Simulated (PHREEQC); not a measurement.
A solution holds 0.025 mol SrCl2, 0.0085 mol Na2SO4 and 1.2e-06 mol H4SiO4 per kg of water, at 25 °C and 50 atm. Closed to the air; pH follows from the charge balance.

Model: ion-association model, phreeqc.dat, run in PHREEQC.

| quantity | before | after |
|---|---|---|
| pH | 7.00 | 7.00 |
| SO4-2 (mol/kgw) | 0.00511 | 0.00284 |
| SrSO4 (mol/kgw) | 0.00323 | 0.00136 |
| NaSO4- (mol/kgw) | 0.000167 | 5.70e-5 |
| SI of Celestite (SrSO4) | +1.87 | +1.49 |
| SI of Halite (NaCl) | -4.86 | -5.42 |

Question: Which change was made?
A) 0.0019 mol/kgw Al(NO3)3 added
B) 0.003 mol/kgw NaHCO3 added
C) diluted 2-fold with water
D) Na2SO4 from 0.0085 to 0.085 mol/kgw
E) temperature from 25 to 50 °C

Answer: C, diluted 2-fold with water

No solid was allowed to form. Some of these states are supersaturated (in Celestite, for instance). Under pressure, the constants of complexes without a molar volume in the database are unreliable.
